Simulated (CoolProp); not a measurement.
The fluid at 436.91 K and 0.433 MPa expands adiabatically to 0.0509 MPa with isentropic efficiency 0.7. The same conditions are run with several fluids, on thermodynamics alone (safety and materials aside).

The numbers come from the reference Helmholtz-energy equation of state of each fluid (isopentane: Lemmon 2006; 1,2-dichloroethane: Thol 2015; cis-2-butene: Lemmon 2005; R410A: Lemmon 2003; propylene: Lemmon 2013) in CoolProp. Blends and air are pseudo-pure fits.

| fluid | work (kJ/kg) | final temperature (K) | final density (kg/m³) |
|---|---|---|---|
| isopentane | 69.3 | 401.9 | 1.11 |
| 1,2-dichloroethane | 47.9 | 378.3 | 1.62 |
| cis-2-butene | 87.4 | 386.9 | … |
| R410A | 65.5 | 366.6 | … |
| propylene | … | 375.2 | 0.689 |

Task: Complete the blanks.

Result: 
- cis-2-butene, final density (kg/m³): 0.893
- R410A, final density (kg/m³): 1.22
- propylene, work (kJ/kg): 115
